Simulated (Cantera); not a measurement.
Cantera with NASA thermochemical tables; ideal gases at 1 bar, condensed phases pure. Values are per mole of reaction as written; species without (g) are pure solids or liquids, kept so even where they would boil at 1 bar.

N2(g) + 6 Li(g) + 8 HCl(g) → 6 LiCl(g) + 2 NH4Cl

```csv
T (K),ΔH° (kJ),ΔS° (J/K),ΔG° (kJ),log10 K
425,?,?,?,?
475,?,?,?,?
525,?,?,?,?
575,-2008.7,-1025.7,-1418.9,128.90
625,?,?,?,?
675,-2005.2,-1020.1,-1316.6,101.88
725,-2002.6,-1016.5,-1265.7,91.19
775,-1999.6,-1012.4,-1215.0,81.89
```

Problem. Fill in the missing entries.

Solution. 
- 425, ΔH° (kJ): -2019.2
- 425, ΔS° (J/K): -1048.4
- 425, ΔG° (kJ): -1573.7
- 425, log10 K: 193.41
- 475, ΔH° (kJ): -2009.9
- 475, ΔS° (J/K): -1028.0
- 475, ΔG° (kJ): -1521.6
- 475, log10 K: 167.33
- 525, ΔH° (kJ): -2009.6
- 525, ΔS° (J/K): -1027.4
- 525, ΔG° (kJ): -1470.2
- 525, log10 K: 146.28
- 625, ΔH° (kJ): -2007.2
- 625, ΔS° (J/K): -1023.2
- 625, ΔG° (kJ): -1367.7
- 625, log10 K: 114.30
